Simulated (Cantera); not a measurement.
A perfectly stirred reactor is fed with C₂H₆ : O₂ : N₂ = 1 : 5.15 : 19.4 (molar parts), equivalence ratio 0.68, at 34000 Pa; it is adiabatic with a 500 K inlet, and is followed from long to short residence time, starting on the burning branch (τ in s: 0.21, 0.063, 0.019, 0.0056, 0.0017, 0.0005, 0.00015, 4.4e-05, 1.3e-05, 3.9e-06).

Model: GRI-Mech 3.0 (53 species, 325 reactions), integrated in Cantera.

**Question.** What does this change do: O2 5.15 to 3.3 parts?

**Answer.** 
| quantity | before | after |
|---|---|---|
| blow-out, bracketed by the residence times tried | burning at 0.500 ms, out at 0.150 ms | burning at 0.500 ms, out at 0.150 ms |
| x(C₂H₆) at τ = 0.210 s | 5.15e-7 | 6.39e-7 |
| x(O₂) at τ = 0.210 s | 0.0631 | 0.00289 |
| x(NO) at τ = 0.210 s | 0.000237 | 0.000240 |
| x(C₂H₄) at τ = 0.210 s | 1.28e-6 | 1.14e-6 |
| x(HCN) at τ = 0.210 s | 1.50e-8 | 4.03e-7 |
| x(C₂H₆) at τ = 0.500 ms | 8.68e-5 | 0.000238 |
| x(O₂) at τ = 0.500 ms | 0.0737 | 0.0220 |
| x(NO) at τ = 0.500 ms | 7.35e-6 | 1.95e-5 |
| x(C₂H₄) at τ = 0.500 ms | 2.68e-5 | 0.000113 |
| x(HCN) at τ = 0.500 ms | 1.56e-7 | 5.25e-6 |

**Question.** What does this change do: inlet temperature 500 to 300 K?

**Answer.** 
| quantity | before | after |
|---|---|---|
| blow-out, bracketed by the residence times tried | burning at 0.500 ms, out at 0.150 ms | burning at 0.500 ms, out at 0.150 ms |
| x(C₂H₆) at τ = 0.210 s | 5.15e-7 | 9.33e-7 |
| x(O₂) at τ = 0.210 s | 0.0631 | 0.0633 |
| x(NO) at τ = 0.210 s | 0.000237 | 5.39e-5 |
| x(C₂H₄) at τ = 0.210 s | 1.28e-6 | 2.30e-6 |
| x(HCN) at τ = 0.210 s | 1.50e-8 | 6.23e-9 |
| x(C₂H₆) at τ = 0.500 ms | 8.68e-5 | 0.000181 |
| x(O₂) at τ = 0.500 ms | 0.0737 | 0.0778 |
| x(NO) at τ = 0.500 ms | 7.35e-6 | 3.03e-6 |
| x(C₂H₄) at τ = 0.500 ms | 2.68e-5 | 5.02e-5 |
| x(HCN) at τ = 0.500 ms | 1.56e-7 | 1.75e-7 |
